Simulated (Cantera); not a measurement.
An adiabatic, constant-pressure homogeneous reactor starts with C2H4 : O2 : N2 = 1 : 1.3 : 11.2 (molar parts), equivalence ratio 2.3, at 1273 K and 15000 Torr. Integrator tolerance rtol = 1e-08.

Detailed kinetics in Cantera: GRI-Mech 3.0 (53 species, 325 reactions). GRI-Mech 3.0 was tuned for natural gas; its chemistry of ethylene as a main component is partial and can be far from experiment. The pressure lies above the range GRI-Mech 3.0 was tuned for (to about 10 atm).

**Question.** What does this change do: initial temperature 1273 to 1475 K?

**Answer.** 
| quantity | before | after |
|---|---|---|
| time of steepest temperature rise | 0.230 ms | 6.00 µs |
| temperature at 5.00 s | 2043 K | 2235 K |
| equilibrium temperature | 2043 K | 2235 K |
| x(C2H4) at 5.00 s | <1e-12 (gas-phase equilibrium <1e-12) | <1e-12 (gas-phase equilibrium <1e-12) |
| x(O2) at 5.00 s | 7.76e-10 (gas-phase equilibrium 7.76e-10) | 1.05e-8 (gas-phase equilibrium 1.05e-8) |
| x(CO2) at 5.00 s | 0.00815 (gas-phase equilibrium 0.00815) | 0.00743 (gas-phase equilibrium 0.00743) |
| x(HCO) at 5.00 s | 1.23e-7 (gas-phase equilibrium 1.23e-7) | 2.65e-7 (gas-phase equilibrium 2.65e-7) |
| x(HCN) at 5.00 s | 4.90e-6 (gas-phase equilibrium 4.69e-6) | 4.44e-6 (gas-phase equilibrium 4.44e-6) |
| x(NO) at 5.00 s | 5.29e-7 (gas-phase equilibrium 5.07e-7) | 2.96e-6 (gas-phase equilibrium 2.96e-6) |

**Question.** What does this change do: pressure from 15000 Torr to 3750 Torr?

**Answer.** 
| quantity | before | after |
|---|---|---|
| time of steepest temperature rise | 0.230 ms | 0.170 ms |
| temperature at 5.00 s | 2043 K | 2042 K |
| equilibrium temperature | 2043 K | 2042 K |
| x(C2H4) at 5.00 s | <1e-12 (gas-phase equilibrium <1e-12) | <1e-12 (gas-phase equilibrium <1e-12) |
| x(O2) at 5.00 s | 7.76e-10 (gas-phase equilibrium 7.76e-10) | 3.06e-9 (gas-phase equilibrium 3.06e-9) |
| x(CO2) at 5.00 s | 0.00815 (gas-phase equilibrium 0.00815) | 0.00816 (gas-phase equilibrium 0.00816) |
| x(HCO) at 5.00 s | 1.23e-7 (gas-phase equilibrium 1.23e-7) | 6.13e-8 (gas-phase equilibrium 6.13e-8) |
| x(HCN) at 5.00 s | 4.90e-6 (gas-phase equilibrium 4.69e-6) | 1.18e-6 (gas-phase equilibrium 1.17e-6) |
| x(NO) at 5.00 s | 5.29e-7 (gas-phase equilibrium 5.07e-7) | 1.01e-6 (gas-phase equilibrium 1.00e-6) |

**Question.** What does this change do: constant volume in place of constant pressure?

**Answer.** 
```csv
quantity,before,after
time of steepest temperature rise,0.230 ms,0.229 ms
temperature at 5.00 s,2043 K,2305 K
equilibrium temperature,2043 K,2305 K
x(C2H4) at 5.00 s,<1e-12 (gas-phase equilibrium <1e-12),<1e-12 (gas-phase equilibrium 1.09e-12)
x(O2) at 5.00 s,7.76e-10 (gas-phase equilibrium 7.76e-10),1.20e-8 (gas-phase equilibrium 1.20e-8)
x(CO2) at 5.00 s,0.00815 (gas-phase equilibrium 0.00815),0.00721 (gas-phase equilibrium 0.00721)
x(HCO) at 5.00 s,1.23e-7 (gas-phase equilibrium 1.23e-7),4.84e-7 (gas-phase equilibrium 4.84e-7)
x(HCN) at 5.00 s,4.90e-6 (gas-phase equilibrium 4.69e-6),8.91e-6 (gas-phase equilibrium 8.91e-6)
x(NO) at 5.00 s,5.29e-7 (gas-phase equilibrium 5.07e-7),3.67e-6 (gas-phase equilibrium 3.67e-6)
```
